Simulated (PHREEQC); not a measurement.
Part of a PHREEQC output (ion-association model, phreeqc.dat) (species under 1e-09 mol/kgw left out):

```
Initial solution 1.

-----------------------------Solution composition------------------------------

	Elements           Molality       Moles

	C(4)              4.400e-04   4.400e-04
	Cl                1.900e-01   1.900e-01
	Li                1.900e-01   1.900e-01
	Na                3.388e-02   3.388e-02
	S(6)              3.300e-02   3.300e-02

----------------------------Description of solution----------------------------

                                       pH  =   1.770      Charge balance
                                       pe  =   4.000
    Specific Conductance (µS/cm,  25°C)  = 25852
                        Density (g/cm³)  =   1.00500
                               Volume (L)  =   1.00702
                        Activity of water  =   0.992
                 Ionic strength (mol/kgw)  =   2.585e-01
                       Mass of water (kg)  =   1.000e+00
                 Total alkalinity (eq/kg)  =  -3.212e-02
                       Total CO2 (mol/kg)  =   4.400e-04
                       Temperature (°C)  =  25.00
                  Electrical balance (eq)  =   1.097e-12
 Percent error, 100*(Cat-|An|)/(Cat+|An|)  =   0.00
                               Iterations  =   9
                                  Total H  = 1.110446e+02
                                  Total O  = 5.563910e+01

----------------------------Distribution of species----------------------------

                                               Log       Log       Log    mole V
   Species          Molality    Activity  Molality  Activity     Gamma  cm³/mol

   H+              2.157e-02   1.699e-02    -1.666    -1.770    -0.104      0.00
   H2O             5.551e+01   9.921e-01     1.744    -0.003     0.000     18.07
C(4)          4.400e-04
   CO2             4.400e-04   4.670e-04    -3.357    -3.331     0.026     34.43
   HCO3-           1.660e-08   1.213e-08    -7.780    -7.916    -0.136     25.73
   (CO2)2          3.771e-09   4.002e-09    -8.424    -8.398     0.026     68.87
Cl            1.900e-01
   Cl-             1.900e-01   1.323e-01    -0.721    -0.878    -0.157     18.51
Li            1.900e-01
   Li+             1.861e-01   1.381e-01    -0.730    -0.860    -0.130     -0.97
   LiSO4-          3.932e-03   2.840e-03    -2.405    -2.547    -0.141     (0)
Na            3.388e-02
   Na+             3.309e-02   2.436e-02    -1.480    -1.613    -0.133     -0.86
   NaSO4-          7.873e-04   5.752e-04    -3.104    -3.240    -0.136     18.14
S(6)          3.300e-02
   SO4-2           1.773e-02   4.711e-03    -1.751    -2.327    -0.576     16.31
   HSO4-           1.055e-02   7.781e-03    -1.977    -2.109    -0.132     40.70
   LiSO4-          3.932e-03   2.840e-03    -2.405    -2.547    -0.141     (0)
   NaSO4-          7.873e-04   5.752e-04    -3.104    -3.240    -0.136     18.14

------------------------------Saturation indices-------------------------------

  Phase               SI** log IAP   log K(298 K,   1 atm)

  CO2(g)           -1.86     -3.33   -1.47  CO2
  H2(g)           -11.59    -14.69   -3.10  H2
  H2O(g)           -1.51     -0.00    1.50  H2O
  Halite           -4.06     -2.49    1.57  NaCl
  O2(g)           -60.12    -63.01   -2.89  O2

**For a gas, SI = log10(fugacity). Fugacity = pressure * phi / 1 atm.
  For ideal gases, phi = 1.
```

Problem. What share of the Li does its main species hold, and what mean charge does dissolved Li carry?

Solution. Li+ holds 98 % of the Li; over all its species the charge per Li is 0.96.

This is a speciation only: nothing precipitates in the calculation. Rows of some solids may be left out of the saturation table. The pe isn't typed and stays at its default of 4, so the indices of metals, sulfur and redox gases mean little.
